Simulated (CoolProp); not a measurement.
A single-stage vapour-compression cycle with the fluid: evaporating at 233.15 K (dew point), condensing at 285.15 K (bubble point), superheat 8 K, subcooling 8 K, compressor efficiency 0.65, no pressure losses. The same conditions are run with several fluids, on thermodynamics alone (safety and materials aside).

Values from CoolProp's reference Helmholtz-energy equation of state of each fluid (R1234ze(E): Thol 2016; R407C: Lemmon 2003; sulfur dioxide: Gao 2016; R1234yf: Lemmon 2022; trans-2-butene: Lemmon 2005; R152A: Outcalt 1996). Blends and air are pseudo-pure fits.

Q: Rank R1234ze(E), R407C, sulfur dioxide, R1234yf, trans-2-butene, R152A by cooling COP, highest first.

A: trans-2-butene (2.57), R152A (2.51), R1234ze(E) (2.48), R1234yf (2.44), sulfur dioxide (2.37), R407C (2.12)

```csv
fluid,pressure ratio,discharge temperature (K),refrigerating effect (kJ/kg),volumetric capacity (kJ/m³)
R1234ze(E),8.98,320.5,157,334
R407C,9.62,356.6,188,716
sulfur dioxide,11.5,474.4,360,250
R1234yf,7.49,313.8,138,501
trans-2-butene,9.84,334.8,357,156
R152A,8.43,354.6,279,443
```
